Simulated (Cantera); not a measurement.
What does this Cantera script print?

```python
import numpy as np
import cantera as ct

gas_names = """
    AL ALH ALO ALOH ALO2 ALO2H AL2 AL2O AL2O2 H HALO HO2 H2 H2O H2O2 Mg MgH MgO MgOH MgO2H2 Mg2 O OH O2
    O3
""".split()
cond_names = """
    AL(cr) AL(L) AL2O3(a) AL2O3(L) H2O(s) H2O(L) Mg(cr) Mg(L) MgAL2O4(s) MgAL2O4(L) MgO(s) MgO(L)
    MgO2H2(s)
""".split()


# ... load() reads the species with a 1 bar reference pressure and builds the phases ...
atoms = {
    'Al2O3': {'AL': 2, 'O': 3},
    'MgO': {'Mg': 1, 'O': 1},
    'H2O': {'H': 2, 'O': 1},
}
top_T = {}  # K; cautious upper limits of use, not melting points


# ... equilibrate(T, P, feed) seeds the gas with the atoms and calls Mixture.equilibrate('TP', solver="vcs", rtol=1e-11, max_steps=5000) ...
results = []
feed = {'Al2O3': 1, 'MgO': 0.3, 'H2O': 0.45}  # mol
T = 2098  # K
P = 133.322  # Pa
mix = equilibrate(T, P, feed)
results.append((T, P, feed, dict(zip(mix.species_names, mix.species_moles))))
print(gas.report(threshold=0.0001))
for i in range(1, mix.n_phases):
    print(f"{mix.phase(i).name:16s} {mix.phase_moles(i):12.5e} mol")
```

Result:

```
       temperature   2098 K
          pressure   133.32 Pa
           density   0.00012872 kg/m^3
  mean mol. weight   16.841 kg/kmol
   phase of matter   gas

                          1 kg             1 kmol
                     ---------------   ---------------
          enthalpy       -7.0853e+06       -1.1932e+08  J
   internal energy        -8.121e+06       -1.3677e+08  J
           entropy             18928        3.1877e+05  J/K
    Gibbs function       -4.6796e+07       -7.8809e+08  J
 heat capacity c_p            2915.8             49105  J/K
 heat capacity c_v            2422.1             40790  J/K

                      mass frac. Y      mole frac. X     chem. pot. / RT
                     ---------------   ---------------   ---------------
                 H         0.0013762          0.022993           -14.426
                H2         0.0089101          0.074433           -28.852
               H2O           0.89097           0.83291           -48.349
                Mg        0.00036577        0.00025344            -27.08
                 O         0.0063911         0.0067275           -19.497
                OH          0.030831           0.03053           -33.923
                O2          0.060988          0.032099           -38.994
     [  +18 minor]        0.00016931        5.5045e-05

AL(L)             0.00000e+00 mol
AL2O3(a)          7.00128e-01 mol
Mg(L)             0.00000e+00 mol
MgAL2O4(s)        2.99865e-01 mol
MgO(s)            0.00000e+00 mol
```

Equilibrium computed with Cantera from the NASA thermochemical tables; the gas is ideal and each condensed phase is pure. Mutual solubility and eutectic melting of coexisting phases are not modelled. Condensed phases not in the tables: alloys, solid solutions and most ternary compounds.
